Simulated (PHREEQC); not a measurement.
Predominance of As at 40 °C: total As 2e-05 mol/kgw, Cl 0.00021, in an inert sodium salt; pH is set by adding NaOH or an inert acid, and the ionic strength runs from 0.0017 to 0.45 mol/kgw over the map. No CO2 enters from the air. The second axis is pe, inside the stability field of water, with full redox equilibrium. Solids allowed: Arsenolite, As_native. Others were left out.  Each point names the form that holds most of the As.

Equilibrium calculation in PHREEQC: ion-association model, wateq4f.dat.

Problem. At pe = 6.5, how does the predominant form change with pH (grid from 1 to 12, step 1)?

Solution. H3AsO3 (aq) at pH 1 to 2; H2AsO4- at pH 3 to 7; HAsO4-2 at pH 8 to 11; AsO4-3 at pH 12.

Problem. At pe = -11.5, how does the predominant form change with pH (grid from 12 to 13, step 1)?

Solution. As_native (solid) at pH 12; H2AsO3- at pH 13.

Phases and species missing from the database can't appear, and slow reactions may keep a real system off this map. At this temperature some constants are extrapolated from 25 °C, and those without enthalpy data are left unchanged. Bromine and chlorine redox is not in the database.
